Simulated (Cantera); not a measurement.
Cantera run, input and output.

```python
import numpy as np
import cantera as ct

gas = ct.Solution("gri30.yaml")
gas.TP = 300, 190000
flame = ct.CounterflowDiffusionFlame(gas, width=0.02)
flame.fuel_inlet.X, flame.fuel_inlet.T = {'C2H6': 1}, 350
flame.oxidizer_inlet.X, flame.oxidizer_inlet.T = {'O2': 0.21, 'N2': 0.79}, 448
flame.set_refine_criteria(ratio=3, slope=0.12, curve=0.24, prune=0.03)
show = ['OH', 'H', 'NO', 'CO', 'C2H2']

rows = []
print(f"{'mdot':>8s}{'a_max':>10s}{'a_mean':>10s}{'Tmax/K':>9s}" + "".join(f"{s:>11s}" for s in show) + "   (peak mole fractions)")
for i, mdot in enumerate([0.47, 0.59, 0.73, 0.91, 1.1, 1.4, 1.7, 2.2, 2.7, 3.3]):  # kg/m2/s on the oxidiser side
    flame.oxidizer_inlet.mdot, flame.fuel_inlet.mdot = mdot, 1.2 * mdot
    flame.solve(loglevel=0, auto=(i == 0))
    if flame.T.max() < max(350, 448) + 100:
        print(f"{mdot:8.3g}  no burning solution found from the previous one")
        break
    dT = np.abs(np.gradient(flame.T, flame.grid))
    rows.append([flame.strain_rate("max"), flame.strain_rate("mean"), flame.T.max(),
                 *(flame.X[gas.species_index(s)].max() for s in show), max(dT[0], dT[-1]) / dT.max()])
    print(f"{mdot:8.3g}{rows[-1][0]:10.1f}{rows[-1][1]:10.1f}{rows[-1][2]:9.1f}" + "".join(f"{x:11.3e}" for x in rows[-1][3:-1]))
```

It prints:

```
    mdot     a_max    a_mean   Tmax/K         OH          H         NO         CO       C2H2   (peak mole fractions)
    0.47     208.5      30.3   2148.7  6.972e-03  2.943e-03  2.890e-04  5.771e-02  4.173e-02
    0.59     257.1      38.1   2136.6  7.076e-03  3.111e-03  2.792e-04  5.763e-02  4.062e-02
    0.73     312.8      47.1   2124.4  7.139e-03  3.267e-03  2.691e-04  5.752e-02  3.950e-02
    0.91     383.2      58.7   2112.1  7.199e-03  3.434e-03  2.586e-04  5.750e-02  3.837e-02
     1.1     456.7      71.0   2101.6  7.241e-03  3.580e-03  2.493e-04  5.753e-02  3.735e-02
     1.4     570.2      90.4   2088.7  7.285e-03  3.773e-03  2.367e-04  5.764e-02  3.606e-02
     1.7     681.8     109.7   2077.7  7.306e-03  3.929e-03  2.257e-04  5.777e-02  3.498e-02
     2.2     863.2     142.0   2061.8  7.289e-03  4.127e-03  2.093e-04  5.794e-02  3.344e-02
     2.7    1040.9     174.2   2048.5  7.244e-03  4.275e-03  1.949e-04  5.810e-02  3.213e-02
     3.3    1249.5     213.0   2034.4  7.170e-03  4.406e-03  1.796e-04  5.829e-02  3.078e-02
```

Model: GRI-Mech 3.0 (53 species, 325 reactions), integrated in Cantera. GRI-Mech 3.0 has no aromatics or soot, which form on the fuel side of real flames. The maximum strain rate includes the flame's own expansion and is several times the mean.
